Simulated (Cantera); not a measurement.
Standard-state values (1 bar) from the NASA 1993 polynomials, evaluated with Cantera. Values are per mole of reaction as written; species without (g) are pure solids or liquids, kept so even where they would boil at 1 bar.

**Question.** Between 300 and 1350 K, where is each reaction favourable under standard conditions?
- 2 CrN ⇌ Cr2N + N(g)
- 2 Cr2N + 3 H2(g) ⇌ 4 Cr + 2 NH3(g)

**Answer.** 
- 2 CrN ⇌ Cr2N + N(g): ΔG° is 539 kJ at 300 K and 390 kJ at 1350 K; it stays positive (K < 1). ΔH° is 584 kJ and ΔS° 144 J/K at 1350 K.
- 2 Cr2N + 3 H2(g) ⇌ 4 Cr + 2 NH3(g): ΔG° is 172 kJ at 300 K and 263 kJ at 1350 K; it stays positive (K < 1). ΔH° is 119 kJ and ΔS° -106 J/K at 1350 K.
